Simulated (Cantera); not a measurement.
What does this Cantera script print?

```python
import numpy as np
import cantera as ct

gas_names = """
    C CF CF2 CF3 CF4 C2 C2F2 C2F4 C3 C4 C5 F F2
""".split()
cond_names = """
    C(gr)
""".split()


def load(file, names, dense=False):
    # The tables refer to 1 bar. Condensed volumes are neglected.
    table = {s.name: s for s in ct.Species.list_from_file(file)}
    out = []
    for n in names:
        d = dict(table[n].input_data)
        d["thermo"] = dict(d["thermo"], **{"reference-pressure": 1e5})
        if dense:
            d["equation-of-state"] = {"model": "constant-volume", "density": "1e6 g/cm^3"}
        out.append(ct.Species.from_dict(d))
    return out


gas = ct.Solution(thermo="ideal-gas", species=load("nasa_gas.yaml", gas_names))
cond = {s.name: ct.Solution(thermo="fixed-stoichiometry", species=[s], name=s.name)
        for s in load("nasa_condensed.yaml", cond_names, dense=True)}
atoms = {
    'CF4': {'C': 1, 'F': 4},
    'F2': {'F': 2},
}
top_T = {'C(gr)': 4500}  # K; cautious upper limits of use, not melting points


def equilibrate(T, P, feed):
    n = {}
    for name, mol in feed.items():
        for a, k in atoms[name].items():
            n[a] = n.get(a, 0.0) + k * mol
    gas.TPX = T, P, n
    mass = sum(n.values()) * gas.mean_molecular_weight
    gas.equilibrate("TP")
    valid = [c for c in cond.values() if c.min_temp <= T <= top_T.get(c.name, c.max_temp)]
    mix = ct.Mixture([(gas, mass / gas.mean_molecular_weight)] + [(c, 0.0) for c in valid])
    mix.T, mix.P = T, P
    mix.equilibrate("TP", solver="vcs", rtol=1e-11, max_steps=5000)
    return mix


results = []
feed = {'CF4': 1, 'F2': 0.028}  # mol
T = 3375  # K
P = 34000  # Pa
mix = equilibrate(T, P, feed)
results.append((T, P, feed, dict(zip(mix.species_names, mix.species_moles))))
print(gas.report(threshold=1e-05))
for i in range(1, mix.n_phases):
    print(f"{mix.phase(i).name:16s} {mix.phase_moles(i):12.5e} mol")
```

Result:

```
       temperature   3375 K
          pressure   34000 Pa
           density   0.030029 kg/m^3
  mean mol. weight   24.784 kg/kmol
   phase of matter   gas

                          1 kg             1 kmol
                     ---------------   ---------------
          enthalpy        6.3109e+06        1.5641e+08  J
   internal energy        5.1786e+06        1.2835e+08  J
           entropy             10462        2.5928e+05  J/K
    Gibbs function       -2.8997e+07       -7.1867e+08  J
 heat capacity c_p            1148.5             28464  J/K
 heat capacity c_v               813             20149  J/K

                      mass frac. Y      mole frac. X     chem. pot. / RT
                     ---------------   ---------------   ---------------
                 C         0.0010935         0.0022564           -4.4449
                CF           0.13547           0.10827           -26.041
               CF2           0.27846           0.13801           -47.638
               CF3          0.002863         0.0010283           -69.234
               CF4        0.00050718        0.00014283           -90.831
                C2          0.001357         0.0014001           -8.8898
              C2F2        0.00031864        0.00012733           -52.083
                C3          0.011864         0.0081603           -13.335
                C4        8.8948e-05        4.5884e-05            -17.78
                C5        0.00040333        0.00016645           -22.225
                 F           0.56755           0.74038           -21.596
                F2        2.0469e-05        1.3351e-05           -43.193
     [   +1 minor]        1.8818e-06         4.663e-07

C(gr)             0.00000e+00 mol
```

Method: chemical equilibrium by Gibbs-energy minimisation in Cantera with the NASA 1993 tables (ideal gas, pure condensed phases). Gases not in the tables: C2F6 and larger saturated fluorocarbons.
